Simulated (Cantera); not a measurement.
Input: 1 mol Si, 8.2 mol Br₂, 2.4 mol H₂, equilibrated at 13.3 mbar.

Equilibrium computed with Cantera from the NASA thermochemical tables; the gas is ideal and each condensed phase is pure. Candidate condensed phases: Br₂, Si; 19 gas species. The tables' values for SiBr₃ are old estimates; treat these amounts as uncertain. The numbers say what is thermodynamically allowed, not how fast it happens. All values below are at 950 °C.

Base state: HBr 0.447, Br₂ 0.247, Br 0.213, SiBr₄ 0.0930, SiBr₃ 1.63e-5 (mole fractions); condensed: gas only.

What changes in the equilibrium state with this change: Br₂ from 8.2 to 1.8 mol?


| species | before | after |
|---|---|---|
| H₂ | 3.92e-6 | 0.536 |
| HBr | 0.447 | 0.203 |
| SiBr₂ | 1.72e-7 | 0.132 |
| Br₂ | 0.247 | 3.74e-7 |
| SiBr₃ | 1.63e-5 | 0.0153 |
| Br | 0.213 | 0.000262 |
| SiBr₄ | 0.0930 | 0.108 |
| SiHBr₃ | 1.52e-8 | 0.00529 |
| SiH₂Br₂ | <1e-9 | 0.000124 |
| Si(s), mol | 0 | 0.0241 |
